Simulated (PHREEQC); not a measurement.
0.099 mol of Quartz (SiO2) reacts with 1 kg of water at 40 °C by the database's rate law, with 0.74 m² per mol, salt factor 1. Oxygen alone is held at its pressure in air (log pO2 = -0.68). The system is closed to CO2. Nothing may precipitate in this run.

Base run: PHREEQC, ion-association model, phreeqc.dat. Each further column changes one thing. The table gives dissolved Si (mol/kgw).

```json
[
 {"time (s)": "1250000", "base": "1.06e-8", "surface area ten times larger": "1.06e-7", "temperature from 40 to 55 °C": "5.14e-8"},
 {"time (s)": "3750000", "base": "3.18e-8", "surface area ten times larger": "3.17e-7", "temperature from 40 to 55 °C": "1.54e-7"},
 {"time (s)": "5000000", "base": "4.23e-8", "surface area ten times larger": "4.23e-7", "temperature from 40 to 55 °C": "2.06e-7"},
 {"time (s)": "7500000", "base": "6.35e-8", "surface area ten times larger": "6.34e-7", "temperature from 40 to 55 °C": "3.08e-7"},
 {"time (s)": "1.00e7", "base": "8.47e-8", "surface area ten times larger": "8.45e-7", "temperature from 40 to 55 °C": "4.11e-7"},
 {"time (s)": "1.12e7", "base": "9.53e-8", "surface area ten times larger": "9.50e-7", "temperature from 40 to 55 °C": "4.62e-7"},
 {"time (s)": "1.38e7", "base": "1.16e-7", "surface area ten times larger": "1.16e-6", "temperature from 40 to 55 °C": "5.65e-7"},
 {"time (s)": "1.62e7", "base": "1.38e-7", "surface area ten times larger": "1.37e-6", "temperature from 40 to 55 °C": "6.67e-7"},
 {"time (s)": "1.75e7", "base": "1.48e-7", "surface area ten times larger": "1.48e-6", "temperature from 40 to 55 °C": "7.19e-7"},
 {"time (s)": "2.00e7", "base": "1.69e-7", "surface area ten times larger": "1.69e-6", "temperature from 40 to 55 °C": "8.21e-7"}
]
```

Away from 25 °C the constants follow the database's enthalpies or fits; those with neither stay at their 25 °C values.
